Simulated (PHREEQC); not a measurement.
Part of a PHREEQC output (ion-association model, wateq4f.dat) (species under 1e-09 mol/kgw left out):

```
Initial solution 1.

-----------------------------Solution composition------------------------------

	Elements           Molality       Moles

	Cl                3.800e-02   3.800e-02
	Ni                1.900e-02   1.900e-02

----------------------------Description of solution----------------------------

                                       pH  =   5.822      Charge balance
                                       pe  =   4.000
                        Activity of water  =   0.999
                 Ionic strength (mol/kgw)  =   5.535e-02
                       Mass of water (kg)  =   1.000e+00
                 Total alkalinity (eq/kg)  =   7.595e-15
                       Temperature (°C)  =  35.00
                  Electrical balance (eq)  =   8.744e-13
 Percent error, 100*(Cat-|An|)/(Cat+|An|)  =   0.00
                               Iterations  =   5
                                  Total H  = 1.110124e+02
                                  Total O  = 5.550622e+01

----------------------------Distribution of species----------------------------

                                               Log       Log       Log    mole V
   Species          Molality    Activity  Molality  Activity     Gamma  cm³/mol

   H+              1.780e-06   1.508e-06    -5.750    -5.822    -0.072      0.00
   OH-             1.697e-08   1.360e-08    -7.770    -7.866    -0.096     (0)
   H2O             5.551e+01   9.990e-01     1.744    -0.000     0.000     18.12
Cl            3.800e-02
   Cl-             3.714e-02   2.983e-02    -1.430    -1.525    -0.095     (0)
   NiCl+           7.312e-04   5.940e-04    -3.136    -3.226    -0.090     (0)
   NiCl2           6.352e-05   6.433e-05    -4.197    -4.192     0.006     (0)
Ni            1.900e-02
   Ni+2            1.820e-02   7.927e-03    -1.740    -2.101    -0.361     (0)
   NiCl+           7.312e-04   5.940e-04    -3.136    -3.226    -0.090     (0)
   NiCl2           6.352e-05   6.433e-05    -4.197    -4.192     0.006     (0)
   NiOH+           1.762e-06   1.431e-06    -5.754    -5.844    -0.090     (0)

------------------------------Saturation indices-------------------------------

  Phase               SI** log IAP   log K(308 K,   1 atm)

  Bunsenite        -2.34      9.54   11.88  NiO
  H2(g)           -19.64    -22.84   -3.19  H2
  H2O(g)           -1.26     -0.00    1.26  H2O
  Ni(OH)2          -1.98      9.54   11.52  Ni(OH)2
  O2(g)           -40.63    -43.59   -2.96  O2

**For a gas, SI = log10(fugacity). Fugacity = pressure * phi / 1 atm.
  For ideal gases, phi = 1.
```

What share of the Ni does its main species hold, and what mean charge does dissolved Ni carry?

Ni+2 holds 96 % of the Ni; over all its species the charge per Ni is 1.95.

No solid was allowed to form. Complexes and solids missing from the database can't appear. In wateq4f.dat the enthalpy of Ni(OH)2 has the wrong sign, so its saturation index can't be trusted away from 25 °C. Rows of some solids may be left out of the saturation table. The pe isn't typed and stays at its default of 4, so the indices of metals, sulfur and redox gases mean little. Solids whose constants lack an enthalpy keep their 25 °C log K in the table.
